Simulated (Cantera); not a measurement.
Predominance diagram of Fe at 1500 K against the partial pressures of O2 and S2 (log10, bar). Source: NASA polynomial tables (part measured, part estimated), evaluated in Cantera. Candidates: Fe(γ), FeO(s), FeS(l), Fe2O3(s), Fe3O4(s). Only these pure phases compete in this equilibrium. FeO, FeS: taken at fixed stoichiometry.

```
log p(S2) \ log p(O2)
        columns: -26, -24.6, -23.3, -21.9, -20.5, -19.2, -17.8, -16.4, -15.1, -13.7, -12.3, -10.9, -9.6, -8.2, -6.8, -5.5, -4.1, -2.7, -1.4, 0
      1  A A A A A A A A A A A A A B B B B B B B
      0  A A A A A A A A A A A A A A B B B B B B
     -1  A A A A A A A A A A A A A C B B B B B B
     -2  A A A A A A A A A A A A A C D B B B B B
     -3  A A A A A A A A A A A A C C D B B B B B
     -4  A A A A A A A A A A A C C C D B B B B B
     -5  E E E E E E E E E E E C C C D D B B B B
     -6  E E E E E E E E E E E C C C D D B B B B
     -7  E E E E E E E E E E E C C C D D B B B B
     -8  E E E E E E E E E E E C C C D D D B B B
     -9  E E E E E E E E E E E C C C D D D B B B
    -10  E E E E E E E E E E E C C C D D D B B B
```

A: FeS(l); B: out of reach (another gas would pass 10 bar, or a non-metal would condense); C: FeO(s); D: Fe3O4(s); E: Fe(γ).
